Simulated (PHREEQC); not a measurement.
0.032 g of hydrous ferric oxide (600 m²/g; 0.2 weak and 0.005 strong sites per Fe, Dzombak-Morel constants, diffuse double layer) in 1 kg of water with 0.001 mol/kgw of an inert sodium salt and 2.6e-07 mol NaF, at 25 °C; the pH is set by adding NaOH or the inert anion's acid. Oxygen is held at 0.21 atm. CO2 from the air is kept out. Precipitation was switched off in this run.

Base run: PHREEQC, ion-association model, wateq4f.dat. Each further column changes one thing. The table gives F sorbed (%).

```csv
pH,base,background salt from 0.001 to 0.0001 mol/kgw,oxide from 0.032 to 0.16 g/kgw,0.00034 mol/kgw NaAsO2 added
3,88.2,91.5,97.3,13.7
3.75,90.0,94.0,97.8,6.7
4.5,79.3,86.1,95.0,1.9
4.88,67.6,75.4,91.3,0.9
5.62,34.6,39.6,72.6,0.2
6.38,9.8,10.9,35.3,0.1
7.12,2.1,2.2,9.7,0.0
7.5,0.9,1.0,4.4,0.0
8.25,0.2,0.2,0.8,0.0
9,0.0,0.0,0.2,0.0
```

The oxide is taken as insoluble; below pH 4 it would dissolve.
